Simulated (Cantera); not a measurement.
Input (Python, Cantera) and output of one run.

```python
import numpy as np
import cantera as ct

gas_names = """
    O2 H2O
""".split()
cond_names = """
    Cu(cr) CuO(s) CuO2H2(s) Cu2O(s)
""".split()


# ... load() reads the species with a 1 bar reference pressure and builds the phases ...
species = {s.name: s for s in load("nasa_gas.yaml", gas_names) + load("nasa_condensed.yaml", cond_names)}
T = 725
g = {n: (s.thermo.h(T) - T * s.thermo.s(T)) / (ct.gas_constant * T * np.log(10)) for n, s in species.items()}
valid = cond_names  # the entries whose range holds T


def stable(la, lb):
    # potentials (over RT ln 10) of the two non-metals from log10 p(O2) and log10 p(H2O) in bar
    mu = {}
    mu["O"] = (g["O2"] + la) / 2
    mu["H"] = (g["H2O"] + lb - 1 * mu["O"]) / 2
    cost = {}
    for n in valid:
        c = species[n].composition
        cost[n] = (g[n] - sum(c.get(e, 0) * m for e, m in mu.items())) / c["Cu"]
    return min(cost, key=cost.get)


results = []
for lb in [1, -0.7, -2.4, -4.1, -5.9, -7.6, -9.3, -11, -12.7, -14.4, -16.1, -17.9, -19.6, -21.3, -23]:
    row = [stable(la, lb) for la in [-46, -43.9, -41.8, -39.7, -37.6, -35.5, -33.5, -31.4, -29.3, -27.2, -25.1, -23, -20.9, -18.8, -16.7, -14.6, -12.5, -10.5, -8.4, -6.3, -4.2, -2.1, 0]]
    results.append(row)
    print(f"{lb:6.1f}  " + " ".join(f"{valid.index(n):x}" for n in row))
print("key: " + ", ".join(f"{i:x} {n}" for i, n in enumerate(valid)))
```

Output:

```
   1.0  0 0 0 0 0 0 0 0 0 0 0 0 0 0 0 3 3 3 1 1 1 1 1
  -0.7  0 0 0 0 0 0 0 0 0 0 0 0 0 0 0 3 3 3 1 1 1 1 1
  -2.4  0 0 0 0 0 0 0 0 0 0 0 0 0 0 0 3 3 3 1 1 1 1 1
  -4.1  0 0 0 0 0 0 0 0 0 0 0 0 0 0 0 3 3 3 1 1 1 1 1
  -5.9  0 0 0 0 0 0 0 0 0 0 0 0 0 0 0 3 3 3 1 1 1 1 1
  -7.6  0 0 0 0 0 0 0 0 0 0 0 0 0 0 0 3 3 3 1 1 1 1 1
  -9.3  0 0 0 0 0 0 0 0 0 0 0 0 0 0 0 3 3 3 1 1 1 1 1
 -11.0  0 0 0 0 0 0 0 0 0 0 0 0 0 0 0 3 3 3 1 1 1 1 1
 -12.7  0 0 0 0 0 0 0 0 0 0 0 0 0 0 0 3 3 3 1 1 1 1 1
 -14.4  0 0 0 0 0 0 0 0 0 0 0 0 0 0 0 3 3 3 1 1 1 1 1
 -16.1  0 0 0 0 0 0 0 0 0 0 0 0 0 0 0 3 3 3 1 1 1 1 1
 -17.9  0 0 0 0 0 0 0 0 0 0 0 0 0 0 0 3 3 3 1 1 1 1 1
 -19.6  0 0 0 0 0 0 0 0 0 0 0 0 0 0 0 3 3 3 1 1 1 1 1
 -21.3  0 0 0 0 0 0 0 0 0 0 0 0 0 0 0 3 3 3 1 1 1 1 1
 -23.0  0 0 0 0 0 0 0 0 0 0 0 0 0 0 0 3 3 3 1 1 1 1 1
key: 0 Cu(cr), 1 CuO(s), 2 CuO2H2(s), 3 Cu2O(s)
```

Source: NASA polynomial tables (part measured, part estimated), evaluated in Cantera. Part of the grid cannot be reached: there another gas would pass 10 bar, or a non-metal would condense.
